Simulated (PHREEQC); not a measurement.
PHREEQC input (ion-association model, phreeqc.dat):

```
SOLUTION 1
  temp 25
  units mol/kgw
  pH 7 charge
  Cl 0.07
  Cd 0.03
  F 0.00011
  Na 0.01011
END
```

Output (species under 1e-08 mol/kgw left out):

```
Initial solution 1.

-----------------------------Solution composition------------------------------

	Elements           Molality       Moles

	Cd                3.000e-02   3.000e-02
	Cl                7.000e-02   7.000e-02
	F                 1.100e-04   1.100e-04
	Na                1.011e-02   1.011e-02

----------------------------Description of solution----------------------------

                                       pH  =   5.650      Charge balance
                                       pe  =   4.000
    Specific Conductance (µS/cm,  25°C)  = 4287
                        Density (g/cm³)  =   1.00226
                               Volume (L)  =   1.00381
                        Activity of water  =   0.999
                 Ionic strength (mol/kgw)  =   5.645e-02
                       Mass of water (kg)  =   1.000e+00
                 Total alkalinity (eq/kg)  =  -5.394e-17
                       Temperature (°C)  =  25.00
                  Electrical balance (eq)  =  -3.083e-14
 Percent error, 100*(Cat-|An|)/(Cat+|An|)  =  -0.00
                               Iterations  =   8
                                  Total H  = 1.110124e+02
                                  Total O  = 5.550622e+01

----------------------------Distribution of species----------------------------

                                               Log       Log       Log    mole V
   Species          Molality    Activity  Molality  Activity     Gamma  cm³/mol

   H+              2.638e-06   2.239e-06    -5.579    -5.650    -0.071      0.00
   H2O             5.551e+01   9.985e-01     1.744    -0.001     0.000     18.07
Cd            3.000e-02
   CdCl+           1.825e-02   1.486e-02    -1.739    -1.828    -0.089      6.39
   Cd+2            9.360e-03   4.113e-03    -2.029    -2.386    -0.357    -18.22
   CdCl2           2.313e-03   2.343e-03    -2.636    -2.630     0.006     23.14
   CdCl3-          6.870e-05   5.594e-05    -4.163    -4.252    -0.089     69.51
   CdF+            5.313e-06   4.326e-06    -5.275    -5.364    -0.089     (0)
   CdOHCl          2.702e-06   2.737e-06    -5.568    -5.563     0.006     (0)
   CdOH+           1.874e-07   1.526e-07    -6.727    -6.817    -0.089     (0)
   Cd2OH+3         1.955e-08   3.074e-09    -7.709    -8.512    -0.803     (0)
Cl            7.000e-02
   Cl-             4.691e-02   3.783e-02    -1.329    -1.422    -0.093     18.27
   CdCl+           1.825e-02   1.486e-02    -1.739    -1.828    -0.089      6.39
   CdCl2           2.313e-03   2.343e-03    -2.636    -2.630     0.006     23.14
   CdCl3-          6.870e-05   5.594e-05    -4.163    -4.252    -0.089     69.51
   CdOHCl          2.702e-06   2.737e-06    -5.568    -5.563     0.006     (0)
F             1.100e-04
   F-              1.040e-04   8.355e-05    -3.983    -4.078    -0.095     -1.12
   CdF+            5.313e-06   4.326e-06    -5.275    -5.364    -0.089     (0)
   NaF             3.924e-07   3.975e-07    -6.406    -6.401     0.006      7.26
   HF              2.769e-07   2.805e-07    -6.558    -6.552     0.006     12.50
Na            1.011e-02
   Na+             1.011e-02   8.269e-03    -1.995    -2.083    -0.087     -1.19
   NaF             3.924e-07   3.975e-07    -6.406    -6.401     0.006      7.26

------------------------------Saturation indices-------------------------------

  Phase               SI** log IAP   log K(298 K,   1 atm)

  Cd(OH)2          -4.74      8.91   13.65  Cd(OH)2
  H2(g)           -19.35    -22.45   -3.10  H2
  H2O(g)           -1.50     -0.00    1.50  H2O
  Halite           -5.07     -3.50    1.57  NaCl
  O2(g)           -44.59    -47.48   -2.89  O2

**For a gas, SI = log10(fugacity). Fugacity = pressure * phi / 1 atm.
  For ideal gases, phi = 1.
```

This is a speciation only: nothing precipitates in the calculation. Rows of some solids may be left out of the saturation table. The pe isn't typed and stays at its default of 4, so the indices of metals, sulfur and redox gases mean little. The printed conductance leaves out ions that have no diffusion coefficient in the database.
